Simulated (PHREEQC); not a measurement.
BaCl2 is added in steps, without added water, to 1 kg of water holding 0.0018 mol AgNO3, 0.13 mol HNO3 and 0.0026 mol Cu(NO3)2, at 25 °C. Oxygen alone is held at its pressure in air (log pO2 = -0.68). The system is closed to CO2. Only these solids could form: Tenorite, Atacamite, Cu2(OH)3NO3, Cerargyrite, Ag2O.

Base run: PHREEQC, ion-association model, wateq4f.dat. Each further column changes one thing. The table gives Ag+ (mol/kgw).

```json
[
 {"BaCl2 added (mol)": "0", "base": "0.00173", "HNO3 left out": "0.00179", "diluted 100-fold with water": "1.80e-5", "temperature from 25 to 10 °C": "0.00173", "no solid may form": "0.00173"},
 {"BaCl2 added (mol)": "0.041", "base": "4.36e-9", "HNO3 left out": "3.89e-9", "diluted 100-fold with water": "3.77e-9", "temperature from 25 to 10 °C": "1.06e-9", "no solid may form": "2.49e-6"},
 {"BaCl2 added (mol)": "0.082", "base": "2.27e-9", "HNO3 left out": "2.15e-9", "diluted 100-fold with water": "2.11e-9", "temperature from 25 to 10 °C": "5.50e-10", "no solid may form": "5.47e-7"},
 {"BaCl2 added (mol)": "0.123", "base": "1.55e-9", "HNO3 left out": "1.50e-9", "diluted 100-fold with water": "1.49e-9", "temperature from 25 to 10 °C": "3.75e-10", "no solid may form": "2.07e-7"},
 {"BaCl2 added (mol)": "0.164", "base": "1.17e-9", "HNO3 left out": "1.16e-9", "diluted 100-fold with water": "8.57e-10", "temperature from 25 to 10 °C": "2.84e-10", "no solid may form": "1.02e-7"},
 {"BaCl2 added (mol)": "0.205", "base": "9.37e-10", "HNO3 left out": "9.36e-10", "diluted 100-fold with water": "4.92e-10", "temperature from 25 to 10 °C": "2.27e-10", "no solid may form": "5.90e-8"},
 {"BaCl2 added (mol)": "0.246", "base": "7.76e-10", "HNO3 left out": "7.81e-10", "diluted 100-fold with water": "3.18e-10", "temperature from 25 to 10 °C": "1.88e-10", "no solid may form": "3.84e-8"},
 {"BaCl2 added (mol)": "0.287", "base": "6.57e-10", "HNO3 left out": "6.65e-10", "diluted 100-fold with water": "2.25e-10", "temperature from 25 to 10 °C": "1.59e-10", "no solid may form": "2.73e-8"},
 {"BaCl2 added (mol)": "0.328", "base": "5.65e-10", "HNO3 left out": "5.75e-10", "diluted 100-fold with water": "1.70e-10", "temperature from 25 to 10 °C": "1.37e-10", "no solid may form": "2.07e-8"},
 {"BaCl2 added (mol)": "0.369", "base": "4.93e-10", "HNO3 left out": "5.03e-10", "diluted 100-fold with water": "1.36e-10", "temperature from 25 to 10 °C": "1.20e-10", "no solid may form": "1.66e-8"},
 {"BaCl2 added (mol)": "0.41", "base": "4.34e-10", "HNO3 left out": "4.44e-10", "diluted 100-fold with water": "1.14e-10", "temperature from 25 to 10 °C": "1.05e-10", "no solid may form": "1.38e-8"}
]
```

The ionic strength passes 0.7 mol/kgw, the rough limit of the ion-association models, in part of: base; HNO3 left out; diluted 100-fold with water; temperature from 25 to 10 °C; no solid may form. Constants without temperature data keep their 25 °C values here. In at least one series the solution becomes supersaturated in solids that the run did not let form, among them Cerargyrite.
